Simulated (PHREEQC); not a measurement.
PHREEQC input (ion-association model, phreeqc.dat):

```
SOLUTION 1
  temp 20
  units mol/kgw
  pH 7 charge
  K 1.4
  Si 0.00026
  Na 0.00052
END
```

Output:

```
Initial solution 1.

-----------------------------Solution composition------------------------------

	Elements           Molality       Moles

	K                 1.400e+00   1.400e+00
	Na                5.200e-04   5.200e-04
	Si                2.600e-04   2.600e-04

----------------------------Description of solution----------------------------

                                       pH  =  14.078      Charge balance
                                       pe  =   4.000
    Specific Conductance (µS/cm,  20°C)  = 198560
                        Density (g/cm³)  =   1.06455
                               Volume (L)  =   1.01318
                        Activity of water  =   0.952
                 Ionic strength (mol/kgw)  =   1.401e+00
                       Mass of water (kg)  =   1.000e+00
                 Total alkalinity (eq/kg)  =   1.401e+00
                       Temperature (°C)  =  20.00
                  Electrical balance (eq)  =   1.776e-15
 Percent error, 100*(Cat-|An|)/(Cat+|An|)  =   0.00
                               Iterations  =  13
                                  Total H  = 1.124130e+02
                                  Total O  = 5.690727e+01

----------------------------Distribution of species----------------------------

                                               Log       Log       Log    mole V
   Species          Molality    Activity  Molality  Activity     Gamma  cm³/mol

   OH-             1.400e+00   7.802e-01     0.146    -0.108    -0.254     -1.77
   H+              1.136e-14   8.356e-15   -13.945   -14.078    -0.133      0.00
   H2O             5.551e+01   9.524e-01     1.744    -0.021     0.000     18.05
H(0)          7.533e-40
   H2              3.766e-40   5.200e-40   -39.424   -39.284     0.140     28.61
K             1.400e+00
   K+              1.400e+00   8.189e-01     0.146    -0.087    -0.233      9.90
Na            5.200e-04
   Na+             5.200e-04   3.973e-04    -3.284    -3.401    -0.117     -0.32
   NaOH            2.245e-14   3.100e-14   -13.649   -13.509     0.140     (0)
O(0)          4.628e-16
   O2              2.314e-16   3.195e-16   -15.636   -15.496     0.140     29.98
Si            2.600e-04
   H2SiO4-2        2.477e-04   4.170e-05    -3.606    -4.380    -0.774     (0)
   H3SiO4-         1.230e-05   7.164e-06    -4.910    -5.145    -0.235     28.87
   H4SiO4          3.520e-10   4.859e-10    -9.453    -9.313     0.140     52.53

------------------------------Saturation indices-------------------------------

  Phase               SI** log IAP   log K(293 K,   1 atm)

  Chalcedony       -5.66     -9.27   -3.61  SiO2
  H2(g)           -36.20    -39.28   -3.09  H2
  H2O(g)           -1.65     -0.02    1.63  H2O
  O2(g)           -12.64    -15.50   -2.85  O2
  Quartz           -5.22     -9.27   -4.06  SiO2
  SiO2(a)          -6.52     -9.27   -2.75  SiO2

**For a gas, SI = log10(fugacity). Fugacity = pressure * phi / 1 atm.
  For ideal gases, phi = 1.
```

This is a speciation only: nothing precipitates in the calculation. The ionic strength is past about 0.7 mol/kgw, beyond the range of this activity model, so the values are rough. Rows of some solids may be left out of the saturation table. The pe isn't typed and stays at its default of 4, so the indices of metals, sulfur and redox gases mean little.
